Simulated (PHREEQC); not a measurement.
0.082 mol of Pyrite (FeS2) reacts with 1 kg of water holding 0.29 mmol/kgw MgCl2 at 25 °C by the database's rate law, with log area 1.8 (m² per mol), exponents 0.67, 0.5 (O2) and -0.11 (H+). O2 is buffered at 0.21 atm. No CO2 enters from the air. No other solid was allowed to form.

Base run: PHREEQC, ion-association model, phreeqc.dat. Each further column changes one thing. The table gives pH.

```
time (s)  base  surface area ten times larger
--------  ----  -----------------------------
625000    2.98                            [?]
1880000   2.69                            [?]
2500000   2.61                           1.95
3750000   2.49                           1.85
5000000   2.40                           1.78
5620000   2.37                           1.76
6880000   2.31                            [?]
8120000   2.26                            [?]
8750000   2.24                           1.67
1.00e7    2.20                           1.65
```

Some entries are withheld; supply them.


- 625000, surface area ten times larger: 2.34
- 1880000, surface area ten times larger: 2.03
- 6880000, surface area ten times larger: 1.72
- 8120000, surface area ten times larger: 1.68

In at least one series the solution becomes supersaturated in solids that the run did not let form, among them Hematite.
